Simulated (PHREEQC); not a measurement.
PHREEQC input (ion-association model, wateq4f.dat):

```
SOLUTION 1
  temp 66
  units mol/kgw
  pH 7 charge
  F 0.296
  N(-3) 0.085
  Si 0.021
  As(5) 0.00053
  S(6) 0.00021
END
```

Output:

```
Initial solution 1.

-----------------------------Solution composition------------------------------

	Elements           Molality       Moles

	As(5)             5.300e-04   5.300e-04
	F                 2.960e-01   2.960e-01
	N(-3)             8.500e-02   8.500e-02
	S(6)              2.100e-04   2.100e-04
	Si                2.100e-02   2.100e-02

----------------------------Description of solution----------------------------

                                       pH  =   2.853      Charge balance
                                       pe  =   4.000
                        Activity of water  =   0.996
                 Ionic strength (mol/kgw)  =   1.078e-01
                       Mass of water (kg)  =   1.000e+00
                 Total alkalinity (eq/kg)  =  -2.119e-01
                       Temperature (°C)  =  66.00
                  Electrical balance (eq)  =  -1.388e-17
 Percent error, 100*(Cat-|An|)/(Cat+|An|)  =  -0.00
                               Iterations  =  13
                                  Total H  = 1.114814e+02
                                  Total O  = 5.550918e+01

----------------------------Distribution of species----------------------------

                                               Log       Log       Log    mole V
   Species          Molality    Activity  Molality  Activity     Gamma  cm³/mol

   H+              1.729e-03   1.402e-03    -2.762    -2.853    -0.091      0.00
   OH-             1.216e-10   8.992e-11    -9.915   -10.046    -0.131     (0)
   H2O             5.551e+01   9.956e-01     1.744    -0.002     0.000     18.38
As(5)         5.300e-04
   H2AsO4-         4.099e-04   3.118e-04    -3.387    -3.506    -0.119     (0)
   H3AsO4          1.200e-04   1.231e-04    -3.921    -3.910     0.011     (0)
   HAsO4-2         5.380e-08   1.801e-08    -7.269    -7.745    -0.475     (0)
   AsO4-3          8.199e-16   6.987e-17   -15.086   -16.156    -1.069     (0)
F             2.960e-01
   HF              1.011e-01   1.037e-01    -0.995    -0.984     0.011     (0)
   F-              3.018e-02   2.232e-02    -1.520    -1.651    -0.131     (0)
   SiF6-2          2.100e-02   7.142e-03    -1.678    -2.146    -0.468     (0)
   HF2-            1.374e-02   1.016e-02    -1.862    -1.993    -0.131     (0)
   H2F2            5.593e-03   5.734e-03    -2.252    -2.242     0.011     (0)
H(0)          1.895e-17
   H2              9.475e-18   9.713e-18   -17.023   -17.013     0.011     (0)
N(-3)         8.500e-02
   NH4+            8.495e-02   6.461e-02    -1.071    -1.190    -0.119     (0)
   NH4SO4-         5.021e-05   3.834e-05    -4.299    -4.416    -0.117     (0)
   NH3             3.304e-07   3.304e-07    -6.481    -6.481     0.000     (0)
O(0)          0.000e+00
   O2              0.000e+00   0.000e+00   -46.737   -46.726     0.011     (0)
S(6)          2.100e-04
   SO4-2           1.368e-04   4.606e-05    -3.864    -4.337    -0.473     (0)
   NH4SO4-         5.021e-05   3.834e-05    -4.299    -4.416    -0.117     (0)
   HSO4-           2.299e-05   1.738e-05    -4.638    -4.760    -0.121     (0)
Si            2.100e-02
   SiF6-2          2.100e-02   7.142e-03    -1.678    -2.146    -0.468     (0)
   H4SiO4          2.618e-10   2.684e-10    -9.582    -9.571     0.011     (0)
   H3SiO4-         1.147e-16   8.583e-17   -15.940   -16.066    -0.126     (0)
   H2SiO4-2        9.674e-26   3.390e-26   -25.014   -25.470    -0.455     (0)

------------------------------Saturation indices-------------------------------

  Phase               SI** log IAP   log K(339 K,   1 atm)

  As2O5(cr)       -15.37     -7.81    7.56  As2O5
  Chalcedony       -6.43     -9.57   -3.13  SiO2
  Cristobalite     -6.47     -9.57   -3.10  SiO2
  H2(g)           -13.71    -17.01   -3.31  H2
  H2O(g)           -0.58     -0.00    0.58  H2O
  NH3(g)           -7.53     -6.48    1.05  NH3
  O2(g)           -43.65    -46.73   -3.08  O2
  Quartz           -6.12     -9.57   -3.45  SiO2
  Silicagel        -6.94     -9.57   -2.62  SiO2
  SiO2(a)          -7.15     -9.57   -2.42  SiO2

**For a gas, SI = log10(fugacity). Fugacity = pressure * phi / 1 atm.
  For ideal gases, phi = 1.
```

No solid was allowed to form. At this temperature some constants are extrapolated from 25 °C, and those without enthalpy data are left unchanged. SiF6-2 is the database's only silicon fluoride. Rows of some solids may be left out of the saturation table. The pe isn't typed and stays at its default of 4, so the indices of metals, sulfur and redox gases mean little. Solids whose constants lack an enthalpy keep their 25 °C log K in the table.
